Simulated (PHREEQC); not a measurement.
PHREEQC input (ion-association model, phreeqc.dat):

```
SOLUTION 1
  temp 60
  units mmol/kgw
  pH 7 charge
  C(4) 11
END
USE solution 1
INCREMENTAL_REACTIONS true
KINETICS 1
  Quartz
    -formula SiO2
    -m0 0.058
    -parms 0.41 1
  -steps 20000 11700 18500 29400 46400 74000 117000 185000 294000 464000 740000 1.17e+06 1.85e+06 2.94e+06 4.64e+06 7.4e+06
  -cvode true
EQUILIBRIUM_PHASES 1
  CO2(g) -0.5 10
  O2(g) -0.68 10
SELECTED_OUTPUT 1
  -reset false
  -pH true
  -pe true
  -ionic_strength true
  -water true
  -kinetic_reactants Quartz
  -totals C Si C(-4) C(4)
  -molalities H+ H4SiO4 CO3-2 OH- O2 HCO3- CO2 (CO2)2 H3SiO4- H2SiO4-2
  -saturation_indices Quartz
PRINT
  -reset false
END
```

Selected output (columns that matter, 16 of 16 rows; time (s) added in front):

```
time (s)	Si	m_H4SiO4	si_Quartz	dk_Quartz
20000	4.3796e-10	4.3796e-10	-5.8393	-4.3796e-10
31700	6.9417e-10	6.9416e-10	-5.6393	-2.5621e-10
50200	1.0993e-09	1.0993e-09	-5.4396	-4.0511e-10
79600	1.7431e-09	1.7431e-09	-5.2394	-6.438e-10
126000	2.7591e-09	2.7591e-09	-5.04	-1.0161e-09
200000	4.3796e-09	4.3795e-09	-4.8393	-1.6204e-09
317000	6.9416e-09	6.9415e-09	-4.6393	-2.562e-09
502000	1.0993e-08	1.0992e-08	-4.4397	-4.051e-09
796000	1.743e-08	1.743e-08	-4.2395	-6.4376e-09
1.26e+06	2.759e-08	2.759e-08	-4.04	-1.016e-08
2e+06	4.3792e-08	4.3792e-08	-3.8394	-1.6202e-08
3.17e+06	6.9406e-08	6.9406e-08	-3.6394	-2.5614e-08
5.02e+06	1.099e-07	1.099e-07	-3.4398	-4.0495e-08
7.96e+06	1.7424e-07	1.7424e-07	-3.2396	-6.434e-08
1.26e+07	2.7575e-07	2.7575e-07	-3.0402	-1.0151e-07
2e+07	4.3756e-07	4.3755e-07	-2.8397	-1.6181e-07
```

At this temperature some constants are extrapolated from 25 °C, and those without enthalpy data are left unchanged.
